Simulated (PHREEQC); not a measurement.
Model water analysis in mmol/kgw, 50 °C, pH 2.54, pe 12.9:

| constituent | mmol/kgw |
|---|---|
| Na | 2.95 |
| K | 0.157 |
| Ca | 0.835 |
| Mg | 1.04 |
| Cl | 1.72 |
| S(6) | 5.6 |
| Sr | 0.00306 |
| Zn | 0.00135 |
| Ba | 0.02 |

Cl is adjusted to close the charge balance.
Valence states are taken as typed.

The numbers come from PHREEQC with the ion-association model, phreeqc.dat.

Each row changes one thing in this solution. No solid was allowed to form.

```csv
case,ionic strength (mol/kgw),HSO4- (mol/kgw),Ca+2 (mol/kgw),MgSO4 (mol/kgw),CaSO4 (mol/kgw),CaHSO4+ (mol/kgw),SI of Gypsum (CaSO4:2H2O),SI of Celestite (SrSO4)
as made,0.0139,0.00130,0.000640,0.000389,0.000188,6.19e-6,-1.43,-1.70
Ca from 0.835 to 2.5 mmol/kgw,0.0179,0.00119,(withheld),0.000352,0.000500,1.67e-5,-1.00,-1.75
Zn from 0.00135 to 0.000675 mmol/kgw,0.0139,0.00130,0.000640,0.000389,0.000188,6.19e-6,-1.43,-1.70
temperature from 50 to 65 °C at the same typed pH,0.0133,0.00169,(withheld),0.000432,0.000181,8.09e-6,-1.43,-1.66
```

### Question
Fill in the missing entries.

### Answer

- Ca from 0.835 to 2.5 mmol/kgw, Ca+2 (mol/kgw): 0.00198
- temperature from 50 to 65 °C at the same typed pH, Ca+2 (mol/kgw): 0.000646

Species that the database lacks are ignored. Some of these states are supersaturated (in Barite, for instance). Constants without temperature data keep their 25 °C values here.
